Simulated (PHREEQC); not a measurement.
4.4 g of hydrous ferric oxide (600 m²/g; 0.2 weak and 0.005 strong sites per Fe, Dzombak-Morel constants, diffuse double layer) in 1 kg of water with 0.001 mol/kgw of an inert sodium salt and 0.007 mol MnCl2 and 0.00049 mol NaAsO2, at 25 °C; the pH is set by adding NaOH or the inert anion's acid. No oxygen is let in. No CO2 enters from the air. Precipitation was switched off in this run.

Base run: PHREEQC, ion-association model, wateq4f.dat. Each further column changes one thing. The table gives Mn sorbed (%).

```json
[
 {"pH": "4", "base": "0.0", "no electrostatic term (-no_edl)": "0.0", "background salt from 0.001 to 0.0001 mol/kgw": "0.0", "0.014 mol/kgw ZnCl2 added": "0.0"},
 {"pH": "5", "base": "0.9", "no electrostatic term (-no_edl)": "1.6", "background salt from 0.001 to 0.0001 mol/kgw": "0.9", "0.014 mol/kgw ZnCl2 added": "0.1"},
 {"pH": "5.5", "base": "2.7", "no electrostatic term (-no_edl)": "3.9", "background salt from 0.001 to 0.0001 mol/kgw": "2.7", "0.014 mol/kgw ZnCl2 added": "0.3"},
 {"pH": "6", "base": "5.1", "no electrostatic term (-no_edl)": "10.3", "background salt from 0.001 to 0.0001 mol/kgw": "5.1", "0.014 mol/kgw ZnCl2 added": "0.8"},
 {"pH": "7", "base": "31.4", "no electrostatic term (-no_edl)": "75.4", "background salt from 0.001 to 0.0001 mol/kgw": "31.4", "0.014 mol/kgw ZnCl2 added": "2.1"},
 {"pH": "8", "base": "63.2", "no electrostatic term (-no_edl)": "97.8", "background salt from 0.001 to 0.0001 mol/kgw": "63.1", "0.014 mol/kgw ZnCl2 added": "2.9"},
 {"pH": "8.5", "base": "70.1", "no electrostatic term (-no_edl)": "99.2", "background salt from 0.001 to 0.0001 mol/kgw": "70.0", "0.014 mol/kgw ZnCl2 added": "4.4"},
 {"pH": "9", "base": "73.0", "no electrostatic term (-no_edl)": "99.6", "background salt from 0.001 to 0.0001 mol/kgw": "72.9", "0.014 mol/kgw ZnCl2 added": "12.5"},
 {"pH": "10", "base": "76.5", "no electrostatic term (-no_edl)": "99.7", "background salt from 0.001 to 0.0001 mol/kgw": "76.4", "0.014 mol/kgw ZnCl2 added": "62.7"}
]
```

In at least one series the solution becomes supersaturated in solids that the run did not let form, among them Pyrochroite.
